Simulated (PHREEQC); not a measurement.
PHREEQC input (ion-association model, phreeqc.dat):

```
SOLUTION 1
  temp 25
  units mol/kgw
  pH 7 charge
  S(6) 0.0015
  Cu(2) 0.0015
  N(5) 7.6e-05
  Cl 0.21
  K 0.21
END
```

Output (species under 1e-12 mol/kgw left out):

```
Initial solution 1.

-----------------------------Solution composition------------------------------

	Elements           Molality       Moles

	Cl                2.100e-01   2.100e-01
	Cu(2)             1.500e-03   1.500e-03
	K                 2.100e-01   2.100e-01
	N(5)              7.600e-05   7.600e-05
	S(6)              1.500e-03   1.500e-03

----------------------------Description of solution----------------------------

                                       pH  =   4.232      Charge balance
                                       pe  =   4.000
    Specific Conductance (µS/cm,  25°C)  = 24830
                        Density (g/cm³)  =   1.00703
                               Volume (L)  =   1.00880
                        Activity of water  =   0.993
                 Ionic strength (mol/kgw)  =   2.147e-01
                       Mass of water (kg)  =   1.000e+00
                 Total alkalinity (eq/kg)  =  -7.600e-05
                       Temperature (°C)  =  25.00
                  Electrical balance (eq)  =   4.298e-10
 Percent error, 100*(Cat-|An|)/(Cat+|An|)  =   0.00
                               Iterations  =  10
                                  Total H  = 1.110125e+02
                                  Total O  = 5.551244e+01

----------------------------Distribution of species----------------------------

                                               Log       Log       Log    mole V
   Species          Molality    Activity  Molality  Activity     Gamma  cm³/mol

   H+              7.381e-05   5.867e-05    -4.132    -4.232    -0.100      0.00
   OH-             2.443e-10   1.713e-10    -9.612    -9.766    -0.154     -3.47
   H2O             5.551e+01   9.928e-01     1.744    -0.003     0.000     18.07
Cl            2.100e-01
   Cl-             2.098e-01   1.490e-01    -0.678    -0.827    -0.149     18.47
   CuCl+           2.237e-04   1.595e-04    -3.650    -3.797    -0.147      1.16
   CuCl2           1.215e-05   1.276e-05    -4.916    -4.894     0.021     31.02
   CuCl3-          9.462e-09   6.747e-09    -8.024    -8.171    -0.147     (0)
   CuCl4-2         1.734e-11   5.038e-12   -10.761   -11.298    -0.537     (0)
Cu(2)         1.500e-03
   Cu+2            1.241e-03   3.978e-04    -2.906    -3.400    -0.494    -25.74
   CuCl+           2.237e-04   1.595e-04    -3.650    -3.797    -0.147      1.16
   CuSO4           2.320e-05   2.438e-05    -4.634    -4.613     0.021     13.09
   CuCl2           1.215e-05   1.276e-05    -4.916    -4.894     0.021     31.02
   CuOH+           9.441e-08   6.732e-08    -7.025    -7.172    -0.147     (0)
   CuCl3-          9.462e-09   6.747e-09    -8.024    -8.171    -0.147     (0)
   Cu2(OH)2+2      6.484e-09   1.983e-09    -8.188    -8.703    -0.515     (0)
   Cu(OH)2         2.265e-09   2.380e-09    -8.645    -8.623     0.021     (0)
   CuCl4-2         1.734e-11   5.038e-12   -10.761   -11.298    -0.537     (0)
K             2.100e-01
   K+              2.096e-01   1.480e-01    -0.679    -0.830    -0.151      9.36
   KSO4-           4.209e-04   3.122e-04    -3.376    -3.506    -0.130     34.51
N(5)          7.600e-05
   NO3-            7.600e-05   5.231e-05    -4.119    -4.281    -0.162     29.92
S(6)          1.500e-03
   SO4-2           1.054e-03   3.002e-04    -2.977    -3.523    -0.545     16.14
   KSO4-           4.209e-04   3.122e-04    -3.376    -3.506    -0.130     34.51
   CuSO4           2.320e-05   2.438e-05    -4.634    -4.613     0.021     13.09
   HSO4-           2.302e-06   1.712e-06    -5.638    -5.766    -0.129     40.67

------------------------------Saturation indices-------------------------------

  Phase               SI** log IAP   log K(298 K,   1 atm)

  H2(g)           -16.51    -19.61   -3.10  H2
  H2O(g)           -1.51     -0.00    1.50  H2O
  O2(g)           -50.27    -53.16   -2.89  O2
  Sylvite          -2.56     -1.66    0.90  KCl

**For a gas, SI = log10(fugacity). Fugacity = pressure * phi / 1 atm.
  For ideal gases, phi = 1.
```

No solid was allowed to form. Species that the database lacks are ignored. Rows of some solids may be left out of the saturation table. The pe isn't typed and stays at its default of 4, so the indices of metals, sulfur and redox gases mean little.
